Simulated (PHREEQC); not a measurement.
PHREEQC input (ion-association model, phreeqc.dat):

```
SOLUTION 1
  temp 25
  units mol/kgw
  pH 7 charge
  Cl 0.24024
  Cu(2) 0.12
  N(5) 0.16
  K 0.00024
  C(4) 1 CO2(g) -1
END
```

Output (species under 1e-08 mol/kgw left out):

```
Initial solution 1.

-----------------------------Solution composition------------------------------

	Elements           Molality       Moles

	C(4)              3.041e-03   3.041e-03  Equilibrium with CO2(g)
	Cl                2.402e-01   2.402e-01
	Cu(2)             1.200e-01   1.200e-01
	K                 2.400e-04   2.400e-04
	N(5)              1.600e-01   1.600e-01

----------------------------Description of solution----------------------------

                                       pH  =   0.912      Charge balance
                                       pe  =   4.000
    Specific Conductance (µS/cm,  25°C)  = 66003
                        Density (g/cm³)  =   1.01673
                               Volume (L)  =   1.00948
                        Activity of water  =   0.989
                 Ionic strength (mol/kgw)  =   4.868e-01
                       Mass of water (kg)  =   1.000e+00
                 Total alkalinity (eq/kg)  =  -1.600e-01
                       Total CO2 (mol/kg)  =   3.041e-03
                       Temperature (°C)  =  25.00
                  Electrical balance (eq)  =   5.429e-11
 Percent error, 100*(Cat-|An|)/(Cat+|An|)  =   0.00
                               Iterations  =  11
                                  Total H  = 1.111724e+02
                                  Total O  = 5.599230e+01

----------------------------Distribution of species----------------------------

                                               Log       Log       Log    mole V
   Species          Molality    Activity  Molality  Activity     Gamma  cm³/mol

   H+              1.600e-01   1.224e-01    -0.796    -0.912    -0.116      0.00
   H2O             5.551e+01   9.887e-01     1.744    -0.005     0.000     18.07
C(4)          3.041e-03
   CO2             3.040e-03   3.401e-03    -2.517    -2.468     0.049     34.43
   CuHCO3+         2.179e-07   1.596e-07    -6.662    -6.797    -0.135     (0)
   (CO2)2          1.898e-07   2.123e-07    -6.722    -6.673     0.049     68.87
   HCO3-           1.761e-08   1.221e-08    -7.754    -7.913    -0.159     26.43
Cl            2.402e-01
   Cl-             2.232e-01   1.454e-01    -0.651    -0.837    -0.186     18.68
   CuCl+           1.565e-02   1.021e-02    -1.805    -1.991    -0.186      1.61
   CuCl2           7.126e-04   7.971e-04    -3.147    -3.098     0.049     31.02
   CuCl3-          6.307e-07   4.113e-07    -6.200    -6.386    -0.186     (0)
Cu(2)         1.200e-01
   Cu+2            1.036e-01   2.607e-02    -0.984    -1.584    -0.599    -25.45
   CuCl+           1.565e-02   1.021e-02    -1.805    -1.991    -0.186      1.61
   CuCl2           7.126e-04   7.971e-04    -3.147    -3.098     0.049     31.02
   CuCl3-          6.307e-07   4.113e-07    -6.200    -6.386    -0.186     (0)
   CuHCO3+         2.179e-07   1.596e-07    -6.662    -6.797    -0.135     (0)
K             2.400e-04
   K+              2.400e-04   1.549e-04    -3.620    -3.810    -0.190      9.55
N(5)          1.600e-01
   NO3-            1.600e-01   9.846e-02    -0.796    -1.007    -0.211     30.16

------------------------------Saturation indices-------------------------------

  Phase               SI** log IAP   log K(298 K,   1 atm)

  CO2(g)           -1.00     -2.47   -1.47  CO2	 Pressure   0.1 atm, phi 0.999
  H2(g)            -9.87    -12.97   -3.10  H2
  H2O(g)           -1.51     -0.00    1.50  H2O
  O2(g)           -63.55    -66.44   -2.89  O2
  Sylvite          -5.55     -4.65    0.90  KCl

**For a gas, SI = log10(fugacity). Fugacity = pressure * phi / 1 atm.
  For ideal gases, phi = 1.
```

No solid was allowed to form. Complexes and solids missing from the database can't appear. Rows of some solids may be left out of the saturation table. The pe isn't typed and stays at its default of 4, so the indices of metals, sulfur and redox gases mean little. The printed conductance leaves out ions that have no diffusion coefficient in the database.
